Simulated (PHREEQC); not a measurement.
Part of a PHREEQC output (ion-association model, phreeqc.dat) (species under 1e-09 mol/kgw left out):

```
Initial solution 1.

-----------------------------Solution composition------------------------------

	Elements           Molality       Moles

	C(4)              2.546e-05   2.546e-05  Equilibrium with CO2(g)
	K                 2.000e-03   2.000e-03
	P                 2.000e-03   2.000e-03
	S(6)              8.600e-03   8.600e-03

----------------------------Description of solution----------------------------

                                       pH  =   1.929      Charge balance
                                       pe  =   4.000
    Specific Conductance (µS/cm,   5°C)  = 3075
                        Density (g/cm³)  =   1.00081
                               Volume (L)  =   1.00031
                        Activity of water  =   1.000
                 Ionic strength (mol/kgw)  =   2.082e-02
                       Mass of water (kg)  =   1.000e+00
                 Total alkalinity (eq/kg)  =  -1.720e-02
                       Total CO2 (mol/kg)  =   2.546e-05
                       Temperature (°C)  =   5.00
                  Electrical balance (eq)  =  -8.059e-13
 Percent error, 100*(Cat-|An|)/(Cat+|An|)  =  -0.00
                               Iterations  =  19
                                  Total H  = 1.110336e+02
                                  Total O  = 5.554867e+01

----------------------------Distribution of species----------------------------

                                               Log       Log       Log    mole V
   Species          Molality    Activity  Molality  Activity     Gamma  cm³/mol

   H+              1.320e-02   1.176e-02    -1.879    -1.929    -0.050      0.00
   H2O             5.551e+01   9.996e-01     1.744    -0.000     0.000     18.02
C(4)          2.546e-05
   CO2             2.546e-05   2.558e-05    -4.594    -4.592     0.002     33.37
K             2.000e-03
   K+              1.969e-03   1.711e-03    -2.706    -2.767    -0.061      8.19
   KSO4-           3.123e-05   2.740e-05    -4.505    -4.562    -0.057     33.31
P             2.000e-03
   H3PO4           1.079e-03   1.084e-03    -2.967    -2.965     0.002     45.90
   H2PO4-          9.212e-04   8.081e-04    -3.036    -3.093    -0.057     33.71
   HPO4-2          6.439e-09   3.782e-09    -8.191    -8.422    -0.231      7.36
S(6)          8.600e-03
   SO4-2           5.650e-03   3.313e-03    -2.248    -2.480    -0.232     10.64
   HSO4-           2.919e-03   2.547e-03    -2.535    -2.594    -0.059     38.29
   KSO4-           3.123e-05   2.740e-05    -4.505    -4.562    -0.057     33.31

------------------------------Saturation indices-------------------------------

  Phase               SI** log IAP   log K(278 K,   1 atm)

  CO2(g)           -3.40     -4.59   -1.19  CO2	 Pressure   0.0 atm, phi 1.000
  H2(g)           -11.88    -14.92   -3.03  H2
  H2O(g)           -2.06     -0.00    2.06  H2O
  O2(g)           -66.75    -69.47   -2.71  O2

**For a gas, SI = log10(fugacity). Fugacity = pressure * phi / 1 atm.
  For ideal gases, phi = 1.
```

What share of the P does its main species hold, and what mean charge does dissolved P carry?

H3PO4 holds 54 % of the P; over all its species the charge per P is -0.46.

This is a speciation only: nothing precipitates in the calculation. Away from 25 °C the constants follow the database's enthalpies or fits; those with neither stay at their 25 °C values. Rows of some solids may be left out of the saturation table. The pe isn't typed and stays at its default of 4, so the indices of metals, sulfur and redox gases mean little. Solids whose constants lack an enthalpy keep their 25 °C log K in the table.
